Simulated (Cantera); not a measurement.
Input: 1 mol C2H4, 0.78 mol O2, a varied amount of N2, equilibrated at 1.80 mbar.

Method: chemical equilibrium by Gibbs-energy minimisation in Cantera with the NASA 1993 tables (ideal gas, pure condensed phases). Candidate condensed phases: C, C6H6, C7H8, C8H18, H2O; 136 gas species. Kinetics and transport are ignored.

What condenses at these points (T in °C, n(N2) in mol): (2350, 23); (2650, 4.3); (2050, 11); (2450, 20); (2050, 14)?


```json
[
 {"T (°C)": "2350", "n(N2) in mol": "23", "condensed phases": "gas only", "C condensed (%)": "0.0"},
 {"T (°C)": "2650", "n(N2) in mol": "4.3", "condensed phases": "gas only", "C condensed (%)": "0.0"},
 {"T (°C)": "2050", "n(N2) in mol": "11", "condensed phases": "C", "C condensed (%)": "11.8"},
 {"T (°C)": "2450", "n(N2) in mol": "20", "condensed phases": "gas only", "C condensed (%)": "0.0"},
 {"T (°C)": "2050", "n(N2) in mol": "14", "condensed phases": "C", "C condensed (%)": "10.8"}
]
```
